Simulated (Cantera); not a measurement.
Cantera run:

```python
import numpy as np
import cantera as ct

gas_names = """
    C CCL CCL2 CCL3 CCL4 CH CHCL CHCL3 CH2 CH2CL2 CH3 CH3CL CH4 C2 C2CL2 C2CL4 C2CL6 C2H C2HCL
    C2H2,acetylene C2H2,vinylidene C2H3,vinyl C2H4 C2H5 C2H6 C3 C3H3,propargyl C3H4,allene C3H4,propyne
    C3H4,cyclo- C3H5,allyl C3H6,propylene C3H6,cyclo- C3H7,n-propyl C3H7,i-propyl C3H8 C4 C4H2
    C4H4,1,3-cyclo- C4H6,butadiene C4H6,2-butyne C4H6,cyclo- C4H8,1-butene C4H8,cis2-buten
    C4H8,tr2-butene C4H8,isobutene C4H8,cyclo- C4H9,n-butyl C4H9,i-butyl C4H9,s-butyl C4H9,t-butyl
    C4H10,isobutane C4H10,n-butane C5 C5H6,1,3cyclo- C5H8,cyclo- C5H10,1-pentene C5H10,cyclo-
    C5H11,pentyl C5H11,t-pentyl C5H12,n-pentane C5H12,i-pentane CH3C(CH3)2CH3 C6H2 C6H5,phenyl C6H6
    C6H10,cyclo- C6H12,1-hexene C6H12,cyclo- C6H13,n-hexyl C7H7,benzyl C7H8 C7H14,1-heptene
    C7H15,n-heptyl C7H16,n-heptane C8H8,styrene C8H10,ethylbenz C8H16,1-octene C8H17,n-octyl
    C8H18,isooctane C8H18,n-octane C9H19,n-nonyl C10H8,naphthale C10H21,n-decyl C12H9,o-bipheny
    C12H10,bipheny CL CL2 H HCL H2 Si SiC SiC2 SiC4H12 SiCL SiCL2 SiCL3 SiCL4 SiH SiHCL3 SiH2 SiH2CL2
    SiH3 SiH3CL SiH4 Si2 Si2C Si3
""".split()
cond_names = """
    C(gr) C6H6(L) C7H8(L) C8H18(L),n-octa Si(cr) Si(L) SiC(b)
""".split()


def load(file, names, dense=False):
    # The tables refer to 1 bar. Condensed volumes are neglected.
    table = {s.name: s for s in ct.Species.list_from_file(file)}
    out = []
    for n in names:
        d = dict(table[n].input_data)
        d["thermo"] = dict(d["thermo"], **{"reference-pressure": 1e5})
        if dense:
            d["equation-of-state"] = {"model": "constant-volume", "density": "1e6 g/cm^3"}
        out.append(ct.Species.from_dict(d))
    return out


gas = ct.Solution(thermo="ideal-gas", species=load("nasa_gas.yaml", gas_names))
cond = {s.name: ct.Solution(thermo="fixed-stoichiometry", species=[s], name=s.name)
        for s in load("nasa_condensed.yaml", cond_names, dense=True)}
atoms = {
    '(CH3)2SiCl2': {'C': 2, 'H': 6, 'Si': 1, 'CL': 2},
    'HCl': {'H': 1, 'CL': 1},
    'H2': {'H': 2},
}
top_T = {'C(gr)': 4500, 'SiC(b)': 3050}  # K; cautious upper limits of use, not melting points


def equilibrate(T, P, feed):
    n = {}
    for name, mol in feed.items():
        for a, k in atoms[name].items():
            n[a] = n.get(a, 0.0) + k * mol
    gas.TPX = T, P, n
    mass = sum(n.values()) * gas.mean_molecular_weight
    gas.equilibrate("TP")
    valid = [c for c in cond.values() if c.min_temp <= T <= top_T.get(c.name, c.max_temp)]
    mix = ct.Mixture([(gas, mass / gas.mean_molecular_weight)] + [(c, 0.0) for c in valid])
    mix.T, mix.P = T, P
    mix.equilibrate("TP", solver="vcs", rtol=1e-11, max_steps=5000)
    return mix


results = []
feed = {'(CH3)2SiCl2': 1, 'HCl': 0.42, 'H2': 22}  # mol
P = 100000  # Pa
for T in [1300, 1400, 1500, 1600, 1700, 1800, 1900, 2000, 2100, 2200, 2300, 2400, 2500, 2600]:
    mix = equilibrate(T, P, feed)
    results.append((T, P, feed, dict(zip(mix.species_names, mix.species_moles))))
    x = sorted(zip(gas.X, gas.species_names), reverse=True)
    print(f"T = {T:g} K  P = {P:g} Pa  gas = {mix.phase_moles(0):.4g} mol")
    print("   x: " + "  ".join(f"{s} {v:.3e}" for v, s in x if v > 1e-06))
    print("   condensed (mol): " + ("  ".join(f"{mix.phase(i).name} {mix.phase_moles(i):.4g}"
          for i in range(1, mix.n_phases) if mix.phase_moles(i) > 1e-12) or "none"))
```

It prints:

```
T = 1300 K  P = 100000 Pa  gas = 26.23 mol
   x: H2 9.033e-01  HCL 8.943e-02  CH4 6.417e-03  SiCL4 4.520e-04  SiHCL3 2.080e-04  SiCL3 7.296e-05  SiCL2 6.988e-05  SiH2CL2 1.351e-05  C2H4 1.351e-06  H 1.051e-06
   condensed (mol): C(gr) 0.853  SiC(b) 0.9786
T = 1400 K  P = 100000 Pa  gas = 26.32 mol
   x: H2 9.053e-01  HCL 9.073e-02  CH4 3.540e-03  SiCL2 1.287e-04  SiCL4 1.229e-04  SiHCL3 8.679e-05  SiCL3 6.104e-05  SiH2CL2 9.220e-06  H 4.628e-06  C2H2,acetylene 2.281e-06  C2H4 1.720e-06
   condensed (mol): C(gr) 0.9174  SiC(b) 0.9892
T = 1500 K  P = 100000 Pa  gas = 26.36 mol
   x: H2 9.066e-01  HCL 9.093e-02  CH4 2.112e-03  SiCL2 2.135e-04  SiCL3 5.078e-05  SiHCL3 3.961e-05  SiCL4 3.836e-05  H 1.676e-05  C2H2,acetylene 8.181e-06  SiH2CL2 6.505e-06  C2H4 2.113e-06  CL 1.355e-06
   condensed (mol): C(gr) 0.953  SiC(b) 0.9908
T = 1600 K  P = 100000 Pa  gas = 26.38 mol
   x: H2 9.074e-01  HCL 9.081e-02  CH4 1.344e-03  SiCL2 3.293e-04  H 5.179e-05  SiCL3 4.284e-05  C2H2,acetylene 2.496e-05  SiHCL3 1.981e-05  SiCL4 1.373e-05  SiH2CL2 4.773e-06  CL 4.099e-06  C2H4 2.524e-06  CH3 1.561e-06
   condensed (mol): C(gr) 0.9739  SiC(b) 0.9892
T = 1700 K  P = 100000 Pa  gas = 26.4 mol
   x: H2 9.078e-01  HCL 9.053e-02  CH4 9.027e-04  SiCL2 4.798e-04  H 1.404e-04  C2H2,acetylene 6.663e-05  SiCL3 3.670e-05  CL 1.089e-05  SiHCL3 1.072e-05  SiCL4 5.526e-06  SiH2CL2 3.627e-06  C2H4 2.949e-06  CH3 2.839e-06
   condensed (mol): C(gr) 0.9866  SiC(b) 0.9858
T = 1800 K  P = 100000 Pa  gas = 26.41 mol
   x: H2 9.080e-01  HCL 9.015e-02  SiCL2 6.667e-04  CH4 6.343e-04  H 3.412e-04  C2H2,acetylene 1.592e-04  SiCL3 3.184e-05  CL 2.593e-05  SiHCL3 6.198e-06  CH3 4.821e-06  C2H4 3.382e-06  SiH2CL2 2.838e-06  SiCL4 2.453e-06
   condensed (mol): C(gr) 0.9933  SiC(b) 0.9812
T = 1900 K  P = 100000 Pa  gas = 26.42 mol
   x: H2 9.078e-01  HCL 8.966e-02  SiCL2 8.901e-04  H 7.561e-04  CH4 4.631e-04  C2H2,acetylene 3.466e-04  CL 5.635e-05  SiCL3 2.791e-05  CH3 7.731e-06  C2H4 3.820e-06  SiHCL3 3.785e-06  SiH2CL2 2.274e-06  SiCL 2.175e-06  SiH2 1.966e-06  SiCL4 1.181e-06
   condensed (mol): C(gr) 0.9936  SiC(b) 0.9754
T = 2000 K  P = 100000 Pa  gas = 26.43 mol
   x: H2 9.070e-01  HCL 8.905e-02  H 1.549e-03  SiCL2 1.148e-03  C2H2,acetylene 6.968e-04  CH4 3.492e-04  CL 1.133e-04  SiCL3 2.466e-05  CH3 1.180e-05  SiCL 6.636e-06  SiH2 5.281e-06  C2H4 4.257e-06  SiHCL3 2.419e-06  Si 2.387e-06  SiH2CL2 1.859e-06  SiH 1.543e-06
   condensed (mol): C(gr) 0.9849  SiC(b) 0.9684
T = 2100 K  P = 100000 Pa  gas = 26.45 mol
   x: H2 9.054e-01  HCL 8.830e-02  H 2.965e-03  SiCL2 1.437e-03  C2H2,acetylene 1.308e-03  CH4 2.704e-04  CL 2.127e-04  SiCL3 2.193e-05  SiCL 1.813e-05  CH3 1.726e-05  SiH2 1.288e-05  Si 1.040e-05  SiH 5.369e-06  C2H4 4.685e-06  SiHCL3 1.606e-06  SiH2CL2 1.543e-06
   condensed (mol): C(gr) 0.9627  SiC(b) 0.96
T = 2200 K  P = 100000 Pa  gas = 26.49 mol
   x: H2 9.024e-01  HCL 8.736e-02  H 5.350e-03  C2H2,acetylene 2.313e-03  SiCL2 1.751e-03  CL 3.769e-04  CH4 2.141e-04  SiCL 4.500e-05  Si 3.957e-05  SiH2 2.887e-05  CH3 2.431e-05  SiCL3 1.957e-05  SiH 1.664e-05  C2H4 5.095e-06  SiC2 3.803e-06  C4H2 2.414e-06  Si2C 2.321e-06  C2HCL 1.476e-06  SiH2CL2 1.297e-06  SiHCL3 1.100e-06
   condensed (mol): C(gr) 0.9208  SiC(b) 0.9493
T = 2300 K  P = 100000 Pa  gas = 26.55 mol
   x: H2 8.974e-01  HCL 8.618e-02  H 9.168e-03  C2H2,acetylene 3.878e-03  SiCL2 2.083e-03  CL 6.340e-04  CH4 1.724e-04  Si 1.338e-04  SiCL 1.027e-04  SiH2 6.012e-05  SiH 4.656e-05  CH3 3.309e-05  SiC2 1.847e-05  SiCL3 1.750e-05  Si2C 1.087e-05  C4H2 6.863e-06  C2H4 5.473e-06  C2HCL 3.000e-06  C2H 1.789e-06  C2H2,vinylidene 1.445e-06  SiH2CL2 1.099e-06
   condensed (mol): C(gr) 0.8519  SiC(b) 0.934
T = 2400 K  P = 100000 Pa  gas = 26.65 mol
   x: H2 8.894e-01  HCL 8.468e-02  H 1.500e-02  C2H2,acetylene 6.201e-03  SiCL2 2.422e-03  CL 1.019e-03  Si 4.082e-04  SiCL 2.177e-04  CH4 1.406e-04  SiH 1.191e-04  SiH2 1.171e-04  SiC2 7.835e-05  Si2C 4.459e-05  CH3 4.362e-05  C4H2 1.778e-05  SiCL3 1.563e-05  C2H 6.018e-06  C2H4 5.800e-06  C2HCL 5.716e-06  C2H2,vinylidene 3.395e-06  Si2 1.750e-06  CH2 1.476e-06
   condensed (mol): C(gr) 0.7486  SiC(b) 0.9074
T = 2500 K  P = 100000 Pa  gas = 26.81 mol
   x: H2 8.771e-01  HCL 8.272e-02  H 2.355e-02  C2H2,acetylene 9.488e-03  SiCL2 2.754e-03  CL 1.569e-03  Si 1.137e-03  SiCL 4.319e-04  SiC2 2.950e-04  SiH 2.815e-04  SiH2 2.149e-04  Si2C 1.627e-04  CH4 1.154e-04  CH3 5.572e-05  C4H2 4.239e-05  C2H 1.829e-05  SiCL3 1.390e-05  C2HCL 1.026e-05  C2H2,vinylidene 7.395e-06  Si2 7.274e-06  C2H4 6.048e-06  CH2 3.098e-06  C3H3,propargyl 1.680e-06  C2H3,vinyl 1.626e-06
   condensed (mol): C(gr) 0.606  SiC(b) 0.8533
T = 2600 K  P = 100000 Pa  gas = 27.07 mol
   x: H2 8.584e-01  HCL 8.009e-02  H 3.556e-02  C2H2,acetylene 1.392e-02  SiCL2 3.057e-03  Si 2.925e-03  CL 2.325e-03  SiC2 9.998e-04  SiCL 8.064e-04  SiH 6.187e-04  Si2C 5.354e-04  SiH2 3.726e-04  CH4 9.471e-05  C4H2 9.354e-05  CH3 6.891e-05  C2H 5.076e-05  Si2 2.701e-05  C2HCL 1.740e-05  C2H2,vinylidene 1.501e-05  SiCL3 1.224e-05  C2H4 6.178e-06  CH2 6.084e-06  C3H3,propargyl 2.997e-06  C2H3,vinyl 2.653e-06  C3 2.215e-06  SiC 2.181e-06  Si3 1.351e-06
   condensed (mol): C(gr) 0.426  SiC(b) 0.7313
```

These are equilibrium values from Cantera (NASA tables, ideal gas, pure condensed phases), not measurements of a reactor. The feed counts by its element totals alone. The tables' values for SiCl, SiCl3 are old estimates; treat these amounts as uncertain. Gases not in the tables: Si2H6 and higher silanes.
